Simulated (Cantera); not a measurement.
A Cantera script and what it prints.

```python
import numpy as np
import cantera as ct

gas_names = [...]  # 136 gases of nasa_gas.yaml made of C, H, N, O
cond_names = """
    C(gr) C6H6(L) C7H8(L) C8H18(L),n-octa H2O(s) H2O(L)
""".split()


# ... load() reads the species with a 1 bar reference pressure and builds the phases ...
atoms = {
    'C2H6': {'C': 2, 'H': 6},
    'O2': {'O': 2},
    'N2': {'N': 2},
}
top_T = {'C(gr)': 4500}  # K; cautious upper limits of use, not melting points


# ... equilibrate(T, P, feed) seeds the gas with the atoms and calls Mixture.equilibrate('TP', solver="vcs", rtol=1e-11, max_steps=5000) ...
results = []
feed = {'C2H6': 1, 'O2': 0.9, 'N2': 0.56}  # mol
P = 9600000  # Pa
for T in [1798, 1898, 1998, 2098, 2198, 2298, 2398, 2498]:
    mix = equilibrate(T, P, feed)
    results.append((T, P, feed, dict(zip(mix.species_names, mix.species_moles))))
    x = sorted(zip(gas.X, gas.species_names), reverse=True)
    print(f"T = {T:g} K  P = {P:g} Pa  gas = {mix.phase_moles(0):.4g} mol")
    print("   x: " + "  ".join(f"{s} {v:.3e}" for v, s in x if v > 0.0001))
    print("   condensed (mol): " + ("  ".join(f"{mix.phase(i).name} {mix.phase_moles(i):.4g}"
          for i in range(1, mix.n_phases) if mix.phase_moles(i) > 1e-12) or "none"))
```

Result:

```
T = 1798 K  P = 9.6e+06 Pa  gas = 5.22 mol
   x: H2 5.269e-01  CO 3.383e-01  N2 1.064e-01  CH4 2.064e-02  H2O 4.926e-03  HCN 1.439e-03  CO2 8.297e-04  NH3 3.509e-04  C2H4 1.090e-04
   condensed (mol): C(gr) 0.112
T = 1898 K  P = 9.6e+06 Pa  gas = 5.257 mol
   x: H2 5.343e-01  CO 3.383e-01  N2 1.052e-01  CH4 1.549e-02  H2O 3.123e-03  HCN 2.289e-03  CO2 4.706e-04  NH3 2.925e-04  C2H2,acetylene 2.010e-04  C2H4 1.268e-04  HNC 1.070e-04
   condensed (mol): C(gr) 0.1209
T = 1998 K  P = 9.6e+06 Pa  gas = 5.283 mol
   x: H2 5.389e-01  CO 3.381e-01  N2 1.040e-01  CH4 1.190e-02  HCN 3.464e-03  H2O 2.067e-03  C2H2,acetylene 4.085e-04  CO2 2.833e-04  NH3 2.470e-04  HNC 1.961e-04  C2H4 1.440e-04  H 1.202e-04
   condensed (mol): C(gr) 0.1237
T = 2098 K  P = 9.6e+06 Pa  gas = 5.3 mol
   x: H2 5.415e-01  CO 3.378e-01  N2 1.029e-01  CH4 9.332e-03  HCN 5.025e-03  H2O 1.420e-03  C2H2,acetylene 7.729e-04  HNC 3.383e-04  H 2.311e-04  NH3 2.109e-04  CO2 1.795e-04  C2H4 1.606e-04
   condensed (mol): C(gr) 0.1198
T = 2198 K  P = 9.6e+06 Pa  gas = 5.313 mol
   x: H2 5.425e-01  CO 3.375e-01  N2 1.015e-01  CH4 7.459e-03  HCN 7.025e-03  C2H2,acetylene 1.375e-03  H2O 1.009e-03  HNC 5.533e-04  H 4.186e-04  NH3 1.819e-04  C2H4 1.764e-04  CO2 1.190e-04  CH3 1.103e-04
   condensed (mol): C(gr) 0.1084
T = 2298 K  P = 9.6e+06 Pa  gas = 5.323 mol
   x: H2 5.419e-01  CO 3.373e-01  N2 9.992e-02  HCN 9.504e-03  CH4 6.060e-03  C2H2,acetylene 2.319e-03  HNC 8.638e-04  H2O 7.377e-04  H 7.196e-04  C2H4 1.913e-04  NH3 1.582e-04  CH3 1.512e-04
   condensed (mol): C(gr) 0.08855
T = 2398 K  P = 9.6e+06 Pa  gas = 5.33 mol
   x: H2 5.400e-01  CO 3.370e-01  N2 9.807e-02  HCN 1.249e-02  CH4 4.992e-03  C2H2,acetylene 3.730e-03  HNC 1.294e-03  H 1.182e-03  H2O 5.531e-04  C2H4 2.049e-04  CH3 2.010e-04  NH3 1.384e-04
   condensed (mol): C(gr) 0.05897
T = 2498 K  P = 9.6e+06 Pa  gas = 5.337 mol
   x: H2 5.365e-01  CO 3.367e-01  N2 9.590e-02  HCN 1.598e-02  C2H2,acetylene 5.755e-03  CH4 4.159e-03  HNC 1.867e-03  H 1.863e-03  H2O 4.236e-04  CH3 2.599e-04  C2H4 2.170e-04  NH3 1.216e-04
   condensed (mol): C(gr) 0.01806
```

Equilibrium computed with Cantera from the NASA thermochemical tables; the gas is ideal and each condensed phase is pure. The ideal-gas law is rough above about 30 bar.
